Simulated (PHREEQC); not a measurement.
PHREEQC input (Pitzer model, pitzer.dat):

```
SOLUTION 1
  temp 25
  units mol/kgw
  pH 7 charge
  Br 2.3
  Li 2.3
  Cl 0.85
  Ba 0.425
END
```

Output:

```
Initial solution 1.

-----------------------------Solution composition------------------------------

	Elements           Molality       Moles

	Ba                4.250e-01   4.250e-01
	Br                2.300e+00   2.300e+00
	Cl                8.500e-01   8.500e-01
	Li                2.300e+00   2.300e+00

----------------------------Description of solution----------------------------

                                       pH  =   6.401      Charge balance
                                       pe  =   4.000
    Specific Conductance (µS/cm,  25°C)  = 149899
                        Density (g/cm³)  =   1.19740
                               Volume (L)  =   1.07587
                        Activity of water  =   0.870
                 Ionic strength (mol/kgw)  =   3.575e+00
                       Mass of water (kg)  =   1.000e+00
                 Total alkalinity (eq/kg)  =   6.442e-16
                       Temperature (°C)  =  25.00
                  Electrical balance (eq)  =   1.102e-12
 Percent error, 100*(Cat-|An|)/(Cat+|An|)  =   0.00
                               Iterations  =   6
                         Gamma iterations  =   4
                      Osmotic coefficient  =   1.31058
                         Density of water  =   0.99704
                                  Total H  = 1.110124e+02
                                  Total O  = 5.550622e+01

----------------------------Distribution of species----------------------------

                                                    MacInnes  MacInnes
                                MacInnes       Log       Log       Log    mole V
   Species          Molality    Activity  Molality  Activity     Gamma  cm³/mol

   OH-             1.331e-07   2.216e-08    -6.876    -7.654    -0.779      1.54
   H+              1.331e-07   3.976e-07    -6.876    -6.401     0.475      0.00
   H2O             5.551e+01   8.705e-01     1.744    -0.060     0.000     18.07
Ba            4.250e-01
   Ba+2            4.250e-01   3.296e-01    -0.372    -0.482    -0.110     -8.18
Br            2.300e+00
   Br-             2.300e+00   1.505e+00     0.362     0.178    -0.184     25.96
Cl            8.500e-01
   Cl-             8.500e-01   4.873e-01    -0.071    -0.312    -0.242     19.67
Li            2.300e+00
   Li+             2.300e+00   5.544e+00     0.362     0.744     0.382     -0.02

------------------------------Saturation indices-------------------------------

  Phase               SI** log IAP   log K(298 K,   1 atm)

  H2O(g)           -1.56     -0.06    1.50  H2O

**For a gas, SI = log10(fugacity). Fugacity = pressure * phi / 1 atm.
  For ideal gases, phi = 1.
```

This is a speciation only: nothing precipitates in the calculation. Species that the database lacks are ignored. Rows of some solids may be left out of the saturation table. The pe isn't typed and stays at its default of 4, so the indices of metals, sulfur and redox gases mean little.
